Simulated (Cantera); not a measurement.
A closed system holds: 1 mol CHF3, 0.021 mol Si, equilibrated at 675 °C and 0.133 bar.

These are equilibrium values from Cantera (NASA tables, ideal gas, pure condensed phases), not measurements of a reactor. Candidate condensed phases: C, C6H6, C7H8, C8H18, Si, SiC; 113 gas species. Gases not in the tables: C2F6 and larger saturated fluorocarbons. Rates play no part.

Base state: HF 0.667, CF4 0.319, SiF4 0.0140 (mole fractions); condensed: C(graphite).

What changes in the equilibrium state with this change: Si from 0.021 to 1.8 mol?


```tsv
species	before	after
SiF4	0.0140	0.585
H2	<1e-9	0.390
SiHF3	<1e-9	0.0244
HF	0.667	8.23e-6
CF4	0.319	<1e-9
SiH2F2	<1e-9	0.000552
SiF3	<1e-9	0.000308
C(graphite), mol	0.521	0
Si(s), mol	0	0.0420
SiC(s), mol	0	1.000
```
The tables' values for SiF3 are old estimates; treat these amounts as uncertain.
